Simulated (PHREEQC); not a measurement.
Part of a PHREEQC output (ion-association model, phreeqc.dat) (species under 1e-09 mol/kgw left out):

```
Initial solution 1.

-----------------------------Solution composition------------------------------

	Elements           Molality       Moles

	F                 6.984e-02   6.984e-02
	N(-3)             2.800e-04   2.800e-04
	Na                1.300e-02   1.300e-02
	Si                1.400e-04   1.400e-04

----------------------------Description of solution----------------------------

                                       pH  =   2.518      Charge balance
                                       pe  =   4.000
    Specific Conductance (µS/cm,  20°C)  = 2119
                        Density (g/cm³)  =   0.99925
                               Volume (L)  =   1.00244
                        Activity of water  =   0.999
                 Ionic strength (mol/kgw)  =   1.673e-02
                       Mass of water (kg)  =   1.000e+00
                 Total alkalinity (eq/kg)  =  -5.656e-02
                       Temperature (°C)  =  20.00
                  Electrical balance (eq)  =  -1.789e-18
 Percent error, 100*(Cat-|An|)/(Cat+|An|)  =  -0.00
                               Iterations  =  16
                                  Total H  = 1.110696e+02
                                  Total O  = 5.550622e+01

----------------------------Distribution of species----------------------------

                                               Log       Log       Log    mole V
   Species          Molality    Activity  Molality  Activity     Gamma  cm³/mol

   H+              3.384e-03   3.035e-03    -2.471    -2.518    -0.047      0.00
   H2O             5.551e+01   9.986e-01     1.744    -0.001     0.000     18.05
F             6.984e-02
   HF              5.008e-02   5.027e-02    -1.300    -1.299     0.002     12.26
   F-              1.377e-02   1.208e-02    -1.861    -1.918    -0.057     -1.30
   HF2-            2.537e-03   2.234e-03    -2.596    -2.651    -0.055     21.90
   SiF6-2          1.400e-04   8.516e-05    -3.854    -4.070    -0.216     42.58
   NaF             7.891e-05   7.922e-05    -4.103    -4.101     0.002      7.06
N(-3)         2.800e-04
   NH4+            2.800e-04   2.444e-04    -3.553    -3.612    -0.059     17.87
Na            1.300e-02
   Na+             1.292e-02   1.140e-02    -1.889    -1.943    -0.054     -1.62
   NaF             7.891e-05   7.922e-05    -4.103    -4.101     0.002      7.06
Si            1.400e-04
   SiF6-2          1.400e-04   8.516e-05    -3.854    -4.070    -0.216     42.58

------------------------------Saturation indices-------------------------------

  Phase               SI** log IAP   log K(293 K,   1 atm)

  Chalcedony       -9.26    -12.87   -3.61  SiO2
  H2(g)           -13.08    -16.16   -3.09  H2
  H2O(g)           -1.63     -0.00    1.63  H2O
  NH3(g)          -12.40    -10.49    1.90  NH3
  O2(g)           -58.84    -61.69   -2.85  O2
  Quartz           -8.82    -12.87   -4.06  SiO2
  SiO2(a)         -10.12    -12.87   -2.75  SiO2

**For a gas, SI = log10(fugacity). Fugacity = pressure * phi / 1 atm.
  For ideal gases, phi = 1.
```

### Question
What share of the F does its main species hold, and what mean charge does dissolved F carry?

### Answer
HF holds 72 % of the F; over all its species the charge per F is -0.24.

Precipitation was switched off in this run. Complexes and solids missing from the database can't appear. SiF6-2 is the database's only silicon fluoride. Rows of some solids may be left out of the saturation table. The pe isn't typed and stays at its default of 4, so the indices of metals, sulfur and redox gases mean little. The printed conductance leaves out ions that have no diffusion coefficient in the database.
